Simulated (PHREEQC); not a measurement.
## Alkaline etch or developer: an equilibrium model

A solution holds 0.0032 mol/kgw CsOH and 3.3e-07 mol/kgw H4SiO4, at 25 °C. Closed to the air; pH follows from the charge balance.

Equilibrium calculation in PHREEQC: ion-association model, wateq4f.dat.

Give the saturation index SI = log(IAP/K) of Quartz (SiO2), SiO2(a) (SiO2), Chalcedony (SiO2), before anything precipitates. Which could form?

Quartz -4.19; SiO2(a) -5.46; Chalcedony -4.62. All of them are undersaturated. (pH 11.48.)
